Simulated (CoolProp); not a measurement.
A single-stage vapour-compression cycle with the fluid: evaporating at 326.15 K (dew point), condensing at 351.15 K (bubble point), superheat 8 K, subcooling 2 K, compressor efficiency 0.9, no pressure losses. The same conditions are run with several fluids, on thermodynamics alone (safety and materials aside).

Values from CoolProp's reference Helmholtz-energy equation of state of each fluid (CF3OCH3 (HFE-143m): Akasaka 2012; R236FA: Pan 2012; R1234yf: Lemmon 2022; R22: Kamei 1995; R1233zd(E): Akasaka 2022; R124: de Vries 1995).

```csv
fluid,cooling COP,pressure ratio,discharge temperature (K),refrigerating effect (kJ/kg),volumetric capacity (kJ/m³)
CF3OCH3 (HFE-143m),9.27,1.76,360.4,121,6820
R236FA,…,1.88,355.0,105,…
R1234yf,8.56,…,…,…,…
R22,8.73,1.69,369.7,124,10700
R1233zd(E),10.6,1.95,356.7,153,…
R124,9.83,1.80,…,107,5270
```

**Question.** Some entries are withheld; supply them.

**Answer.** 
- R236FA, cooling COP: 9.86
- R236FA, volumetric capacity (kJ/m³): 4260
- R1234yf, pressure ratio: 1.73
- R1234yf, discharge temperature (K): 359.4
- R1234yf, refrigerating effect (kJ/kg): 90.8
- R1234yf, volumetric capacity (kJ/m³): 6960
- R1233zd(E), volumetric capacity (kJ/m³): 2530
- R124, discharge temperature (K): 358.0
